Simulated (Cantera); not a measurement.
Charge: 1 mol Si3N4, a varied amount of CO2, 220 mol N2, at 0.00100 bar.

These are equilibrium values from Cantera (NASA tables, ideal gas, pure condensed phases), not measurements of a reactor. Candidate condensed phases: C, Si, SiC, SiO2, Si2N2O, Si3N4; 34 gas species. Mutual solubility and eutectic melting of coexisting phases are not modelled. Rates play no part.

Stable condensed phases, one row left out:

```
T in K \ n(CO2) in mol
         0.42 0.62 0.83    1  1.2  1.4  1.6  1.9  2.1  2.3  2.5  2.7  2.9
   2150     A    A    A    A    A    A    A    A    A    A    A    A    A
   2100     A    A    A    A    A    A    A    A    A    A    A    A    A
   2050     A    A    A    A    A    A    A    A    A    A    A    A    A
   2000     A    A    A    A    A    A    A    A    A    A    A    A    A
   1950     A    A    A    A    A    A    A    A    A    A    A    A    A
   1900     B    B    B    B    B    B    B    A    A    A    A    A    A
   1850     C    B    B    B    B    B    B    B    B    B    A    A    A
   1800     C    C    C    B    B    B    B    B    B    B    B    B    A
   1700     C    C    C    C    B    B    B    B    B    B    B    B    B
   1650     D    D    D    D    B    B    B    B    B    B    B    B    B
   1600     D    D    E    F    F    F    F    F    F    F    F    F    B
```

A: gas only; B: SiC; C: Si + SiC; D: SiC + Si3N4; E: SiC + Si2N2O + Si3N4; F: SiC + Si2N2O.

Question: Give the row for 1750 K.

Answer: 0.42: Si + SiC; 0.62: Si + SiC; 0.83: Si + SiC; 1: SiC; 1.2: SiC; 1.4: SiC; 1.6: SiC; 1.9: SiC; 2.1: SiC; 2.3: SiC; 2.5: SiC; 2.7: SiC; 2.9: gas only.
